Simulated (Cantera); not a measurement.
Input (Python, Cantera) and output of one run.

```python
import numpy as np
import cantera as ct

gas_names = """
    N NO2 Ca
""".split()
cond_names = """
    CaO(s) CaO(L)
""".split()


# ... load() reads the species with a 1 bar reference pressure and builds the phases ...
species = {s.name: s for s in load("nasa_gas.yaml", gas_names) + load("nasa_condensed.yaml", cond_names)}
# Each term lists the table entries of one substance; the one whose range holds T is used.
reactions = {
    '2 CaO + N(g) = NO2(g) + 2 Ca(g)':
        [(-2, ['CaO(s)', 'CaO(L)']), (-1, ['N']), (1, ['NO2']), (2, ['Ca'])],
}


def pick(names, T):
    return next(species[n] for n in names if species[n].thermo.min_temp <= T <= species[n].thermo.max_temp)


results = []
for label, terms in reactions.items():
    print(label)
    print("     T/K   dH/kJ  dS/(J/K)   dG/kJ   log10 K")
    for T in [1173, 1373, 1573, 1773, 1973]:
        used = [(nu, pick(names, T)) for nu, names in terms]
        dH = sum(nu * s.thermo.h(T) for nu, s in used) / 1e6
        dS = sum(nu * s.thermo.s(T) for nu, s in used) / 1e3
        dG = dH - T * dS / 1e3
        logK = -dG * 1e6 / (ct.gas_constant * T * np.log(10))
        results.append((label, T, dH, dS, dG, logK, [s.name for _, s in used]))
        print(f"{T:8g} {dH:8.1f} {dS:8.1f} {dG:8.1f} {logK:8.2f}")
```

Result:

```
2 CaO + N(g) = NO2(g) + 2 Ca(g)
     T/K   dH/kJ  dS/(J/K)   dG/kJ   log10 K
    1173   1158.3    275.4    835.2   -37.19
    1373   1151.4    270.0    780.7   -29.70
    1573   1144.3    265.1    727.2   -24.15
    1773   1137.0    260.8    674.6   -19.87
    1973   1129.5    256.8    622.9   -16.49
```

Standard-state values (1 bar) from the NASA 1993 polynomials, evaluated with Cantera. Condensed species are held in their standard states even where they would react or evaporate.
